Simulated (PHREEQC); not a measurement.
Part of a PHREEQC output (ion-association model, phreeqc.dat) (species under 1e-09 mol/kgw left out):

```
Initial solution 1.

-----------------------------Solution composition------------------------------

	Elements           Molality       Moles

	Cl                1.200e-03   1.200e-03
	F                 5.520e-01   5.520e-01
	N(-3)             2.700e-01   2.700e-01
	P                 2.300e-03   2.300e-03
	Si                2.000e-03   2.000e-03

----------------------------Description of solution----------------------------

                                       pH  =   2.952      Charge balance
                                       pe  =   4.000
    Specific Conductance (µS/cm,  25°C)  = 22564
                        Density (g/cm³)  =   1.00346
                               Volume (L)  =   1.01245
                        Activity of water  =   0.988
                 Ionic strength (mol/kgw)  =   2.734e-01
                       Mass of water (kg)  =   1.000e+00
                 Total alkalinity (eq/kg)  =  -2.855e-01
                       Temperature (°C)  =  25.00
                  Electrical balance (eq)  =  -2.448e-12
 Percent error, 100*(Cat-|An|)/(Cat+|An|)  =  -0.00
                               Iterations  =  16
                                  Total H  = 1.123745e+02
                                  Total O  = 5.551542e+01

----------------------------Distribution of species----------------------------

                                               Log       Log       Log    mole V
   Species          Molality    Activity  Molality  Activity     Gamma  cm³/mol

   H+              1.423e-03   1.118e-03    -2.847    -2.952    -0.105      0.00
   H2O             5.551e+01   9.879e-01     1.744    -0.005     0.000     18.07
Cl            1.200e-03
   Cl-             1.200e-03   8.309e-04    -2.921    -3.080    -0.160     18.53
F             5.520e-01
   HF              1.718e-01   1.829e-01    -0.765    -0.738     0.027     12.50
   F-              1.601e-01   1.091e-01    -0.796    -0.962    -0.167     -0.85
   HF2-            1.041e-01   7.657e-02    -0.983    -1.116    -0.133     22.52
   SiF6-2          2.000e-03   5.335e-04    -2.699    -3.273    -0.574     44.43
N(-3)         2.700e-01
   NH4+            2.700e-01   1.757e-01    -0.569    -0.755    -0.187     18.29
   NH3             8.409e-08   8.955e-08    -7.075    -7.048     0.027     24.42
P             2.300e-03
   H2PO4-          2.067e-03   1.503e-03    -2.685    -2.823    -0.138     33.98
   H3PO4           2.324e-04   2.475e-04    -3.634    -3.606     0.027     47.41
   HPO4-2          3.129e-07   8.347e-08    -6.505    -7.078    -0.574      8.56
Si            2.000e-03
   SiF6-2          2.000e-03   5.335e-04    -2.699    -3.273    -0.574     44.43

------------------------------Saturation indices-------------------------------

  Phase               SI** log IAP   log K(298 K,   1 atm)

  Chalcedony      -12.33    -15.88   -3.55  SiO2
  H2(g)           -13.95    -17.05   -3.10  H2
  H2O(g)           -1.51     -0.01    1.50  H2O
  NH3(g)           -8.84     -7.05    1.80  NH3
  O2(g)           -55.39    -58.28   -2.89  O2
  Quartz          -11.90    -15.88   -3.98  SiO2
  SiO2(a)         -13.17    -15.88   -2.71  SiO2

**For a gas, SI = log10(fugacity). Fugacity = pressure * phi / 1 atm.
  For ideal gases, phi = 1.
```

Problem. What share of the F does its main species hold, and what mean charge does dissolved F carry?

Solution. HF2- holds 38 % of the F; over all its species the charge per F is -0.49.

No solid was allowed to form. SiF6-2 is the database's only silicon fluoride. Rows of some solids may be left out of the saturation table. The pe isn't typed and stays at its default of 4, so the indices of metals, sulfur and redox gases mean little. The printed conductance leaves out ions that have no diffusion coefficient in the database.
